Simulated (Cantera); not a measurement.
A freely propagating, adiabatic, planar premixed flame of 4.65 % C₂H₄, 19.1 % O₂, 76.2 % N₂, equivalence ratio 0.73, unburnt at 425 K and 3750 Torr; mixture-averaged transport, grid criteria slope 0.08 and curve 0.16, no radiation.

Cantera simulation using GRI-Mech 3.0 (53 species, 325 reactions); the numbers are that mechanism's predictions, not measurements. GRI-Mech 3.0 was tuned for natural gas; its chemistry of ethylene as a main component is partial and can be far from experiment. Burning velocities carry a grid error of a few per cent, more on coarse grids.

x: mole fraction of selected species; z is measured from the peak of heat release.

| z (mm) | T (K) | u (m/s) | x C₂H₄ | x O₂ | x CH₂CO | x O | x C₂H | x OH |
|---|---|---|---|---|---|---|---|---|
| -0.269 | 425 | 0.530 | 0.0465 | 0.191 | 3.04e-8 | <1e-8 | <1e-8 | <1e-8 |
| -0.179 | 427 | 0.533 | 0.0464 | 0.191 | 3.16e-7 | <1e-8 | <1e-8 | <1e-8 |
| -0.135 | 433 | 0.541 | 0.0463 | 0.190 | 2.01e-6 | <1e-8 | <1e-8 | <1e-8 |
| -0.0897 | 475 | 0.595 | 0.0455 | 0.187 | 2.53e-5 | <1e-8 | <1e-8 | 1.38e-8 |
| -0.0449 | 781 | 0.986 | 0.0364 | 0.163 | 0.000468 | ? | <1e-8 | 8.91e-6 |
| -0.0224 | 1153 | 1.47 | 0.0212 | 0.130 | 0.00151 | ? | <1e-8 | 0.000194 |
| 0 | 1527 | 1.96 | 0.00513 | 0.0951 | 0.00179 | ? | 1.67e-7 | 0.00118 |
| 0.0224 | 1722 | 2.20 | 0.000331 | 0.0747 | 0.000452 | ? | 1.75e-7 | 0.00292 |
| 0.0449 | 1811 | 2.31 | 9.73e-6 | 0.0660 | 4.70e-5 | ? | 1.56e-8 | 0.00406 |
| 0.0897 | 1914 | 2.42 | 1.14e-8 | 0.0587 | 4.21e-7 | 0.00245 | <1e-8 | 0.00467 |
| 0.179 | 2008 | 2.52 | <1e-8 | 0.0540 | <1e-8 | ? | <1e-8 | 0.00418 |
| 0.359 | 2066 | 2.58 | <1e-8 | 0.0518 | <1e-8 | ? | <1e-8 | 0.00296 |
| 0.718 | 2091 | 2.61 | <1e-8 | 0.0511 | <1e-8 | ? | <1e-8 | 0.00197 |

**Question.** What belongs in the gaps?

**Answer.** 
- -0.0449, x O: 5.71e-7
- -0.0224, x O: 3.23e-5
- 0, x O: 0.000475
- 0.0224, x O: 0.00183
- 0.0449, x O: 0.00265
- 0.179, x O: 0.00148
- 0.359, x O: 0.000631
- 0.718, x O: 0.000257
